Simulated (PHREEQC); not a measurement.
PHREEQC input (ion-association model, phreeqc.dat):

```
SOLUTION 1
  temp 75
  units mmol/kgw
  pH 7 charge
  N(5) 11
  K 2.1
  C(4) 0.0048
END
```

Output (species under 1e-12 mol/kgw left out):

```
Initial solution 1.

-----------------------------Solution composition------------------------------

	Elements           Molality       Moles

	C(4)              4.800e-06   4.800e-06
	K                 2.100e-03   2.100e-03
	N(5)              1.100e-02   1.100e-02

----------------------------Description of solution----------------------------

                                       pH  =   2.096      Charge balance
                                       pe  =   4.000
    Specific Conductance (µS/cm,  75°C)  = 8806
                        Density (g/cm³)  =   0.97524
                               Volume (L)  =   1.02619
                        Activity of water  =   1.000
                 Ionic strength (mol/kgw)  =   1.100e-02
                       Mass of water (kg)  =   1.000e+00
                 Total alkalinity (eq/kg)  =  -8.900e-03
                       Total CO2 (mol/kg)  =   4.800e-06
                       Temperature (°C)  =  75.00
                  Electrical balance (eq)  =  -1.551e-18
 Percent error, 100*(Cat-|An|)/(Cat+|An|)  =  -0.00
                               Iterations  =   9
                                  Total H  = 1.110213e+02
                                  Total O  = 5.553923e+01

----------------------------Distribution of species----------------------------

                                               Log       Log       Log    mole V
   Species          Molality    Activity  Molality  Activity     Gamma  cm³/mol

   H+              8.900e-03   8.026e-03    -2.051    -2.096    -0.045      0.00
   OH-             2.886e-11   2.556e-11   -10.540   -10.592    -0.053     -4.31
   H2O             5.551e+01   9.996e-01     1.744    -0.000     0.000     18.48
C(4)          4.800e-06
   CO2             4.800e-06   4.812e-06    -5.319    -5.318     0.001     37.08
   HCO3-           3.202e-10   2.855e-10    -9.495    -9.544    -0.050     25.75
   (CO2)2          1.470e-12   1.473e-12   -11.833   -11.832     0.001     74.15
K             2.100e-03
   K+              2.100e-03   1.861e-03    -2.678    -2.730    -0.053      9.98
N(5)          1.100e-02
   NO3-            1.100e-02   9.724e-03    -1.959    -2.012    -0.054     32.11

------------------------------Saturation indices-------------------------------

  Phase               SI** log IAP   log K(348 K,   1 atm)

  CO2(g)           -3.44     -5.32   -1.87  CO2
  H2(g)           -12.39    -15.53   -3.13  H2
  H2O(g)           -0.42     -0.00    0.42  H2O
  O2(g)           -44.41    -47.51   -3.10  O2

**For a gas, SI = log10(fugacity). Fugacity = pressure * phi / 1 atm.
  For ideal gases, phi = 1.
```

This is a speciation only: nothing precipitates in the calculation. At this temperature some constants are extrapolated from 25 °C, and those without enthalpy data are left unchanged. Rows of some solids may be left out of the saturation table. The pe isn't typed and stays at its default of 4, so the indices of metals, sulfur and redox gases mean little. Solids whose constants lack an enthalpy keep their 25 °C log K in the table.
